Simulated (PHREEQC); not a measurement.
PHREEQC input (ion-association model, phreeqc.dat):

```
SOLUTION_MASTER_SPECIES
  Tma  Tma+  0  Tma  74.145  # tetramethylammonium, taken as a free cation
SOLUTION_SPECIES
  Tma+ = Tma+
    -log_k 0
    -gamma 4.0 0
SOLUTION 1
  temp 80
  units mol/kgw
  pH 7 charge
  F 0.18784
  Tma 0.00064
  Si 0.0012
  N(-3) 0.0024
  S(6) 0.0002
END
```

Output:

```
Initial solution 1.

-----------------------------Solution composition------------------------------

	Elements           Molality       Moles

	F                 1.878e-01   1.878e-01
	N(-3)             2.400e-03   2.400e-03
	S(6)              2.000e-04   2.000e-04
	Si                1.200e-03   1.200e-03
	Tma               6.400e-04   6.400e-04

----------------------------Description of solution----------------------------

                                       pH  =   2.098      Charge balance
                                       pe  =   4.000
    Specific Conductance (µS/cm,  80°C)  = 8305
                        Density (g/cm³)  =   0.97320
                               Volume (L)  =   1.03153
                        Activity of water  =   0.997
                 Ionic strength (mol/kgw)  =   1.323e-02
                       Mass of water (kg)  =   1.000e+00
                 Total alkalinity (eq/kg)  =  -1.852e-01
                       Temperature (°C)  =  80.00
                  Electrical balance (eq)  =  -1.149e-15
 Percent error, 100*(Cat-|An|)/(Cat+|An|)  =  -0.00
                               Iterations  =  16
                                  Total H  = 1.112024e+02
                                  Total O  = 5.550702e+01

----------------------------Distribution of species----------------------------

                                               Log       Log       Log    mole V
   Species          Molality    Activity  Molality  Activity     Gamma  cm³/mol

   H+              8.926e-03   7.980e-03    -2.049    -2.098    -0.049      0.00
   OH-             3.678e-11   3.220e-11   -10.434   -10.492    -0.058     -4.51
   H2O             5.551e+01   9.968e-01     1.744    -0.001     0.000     18.54
F             1.878e-01
   HF              1.674e-01   1.680e-01    -0.776    -0.775     0.001     13.90
   F-              5.415e-03   4.740e-03    -2.266    -2.324    -0.058     -2.55
   HF2-            3.888e-03   3.412e-03    -2.410    -2.467    -0.057     22.40
   SiF6-2          1.200e-03   7.231e-04    -2.921    -3.141    -0.220     42.44
H(0)          5.662e-16
   H2              2.831e-16   2.839e-16   -15.548   -15.547     0.001     28.57
N(-3)         2.400e-03
   NH4+            2.399e-03   2.090e-03    -2.620    -2.680    -0.060     18.00
   NH4SO4-         1.154e-06   1.013e-06    -5.938    -5.994    -0.057     46.92
   NH3             3.859e-09   3.871e-09    -8.414    -8.412     0.001     24.35
O(0)          0.000e+00
   O2              0.000e+00   0.000e+00   -46.305   -46.304     0.001     33.17
S(6)          2.000e-04
   HSO4-           1.363e-04   1.196e-04    -3.865    -3.922    -0.057     41.40
   SO4-2           6.253e-05   3.763e-05    -4.204    -4.424    -0.221     15.49
   NH4SO4-         1.154e-06   1.013e-06    -5.938    -5.994    -0.057     46.92
Si            1.200e-03
   SiF6-2          1.200e-03   7.231e-04    -2.921    -3.141    -0.220     42.44
   H4SiO4          7.338e-10   7.360e-10    -9.134    -9.133     0.001     49.37
   H3SiO4-         6.149e-17   5.394e-17   -16.211   -16.268    -0.057     27.48
   H2SiO4-2        1.011e-26   6.133e-27   -25.995   -26.212    -0.217     (0)
Tma           6.400e-04
   Tma+            6.400e-04   5.615e-04    -3.194    -3.251    -0.057     (0)

------------------------------Saturation indices-------------------------------

  Phase               SI** log IAP   log K(353 K,   1 atm)

  Chalcedony       -6.12     -9.13   -3.01  SiO2
  H2(g)           -12.42    -15.55   -3.13  H2
  H2O(g)           -0.34     -0.00    0.33  H2O
  NH3(g)           -9.27     -8.41    0.86  NH3
  O2(g)           -43.20    -46.30   -3.11  O2
  Quartz           -5.83     -9.13   -3.30  SiO2
  SiO2(a)          -6.80     -9.13   -2.33  SiO2

**For a gas, SI = log10(fugacity). Fugacity = pressure * phi / 1 atm.
  For ideal gases, phi = 1.
```

No solid was allowed to form. Species that the database lacks are ignored. (CH3)4N+ isn't in the database: it is added as a free cation with an ion size of 4 Å. Constants without temperature data keep their 25 °C values here. SiF6-2 is the database's only silicon fluoride. Rows of some solids may be left out of the saturation table. The pe isn't typed and stays at its default of 4, so the indices of metals, sulfur and redox gases mean little. The printed conductance leaves out ions that have no diffusion coefficient in the database. Solids whose constants lack an enthalpy keep their 25 °C log K in the table.
